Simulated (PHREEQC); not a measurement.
A made-up water analysis in mg/L, 25 °C, pH 3.88, pe 8.1:

| constituent | mg/L |
|---|---|
| Na | 370 |
| K | 3.35 |
| Ca | 319 |
| Mg | 119 |
| Cl | 566 |
| S(6) as SO4 | 1250 |
| Ni | 11.1 |
| Zn | 0.953 |
| Pb | 5.42 |
| Fe(3) | 1.54 |

Valence states are taken as typed.

Model: ion-association model, wateq4f.dat, run in PHREEQC.

**Question.** Give the saturation index SI = log(IAP/K) of Pb(OH)2 (Pb(OH)2), Halite (NaCl), Mirabilite (Na2SO4:10H2O), Morenosite (NiSO4:7H2O), before anything precipitates. Which could form?

**Answer.** Pb(OH)2 -5.69; Halite -5.36; Mirabilite -5.06; Morenosite -4.24. All of them are undersaturated. (pH 3.88.)
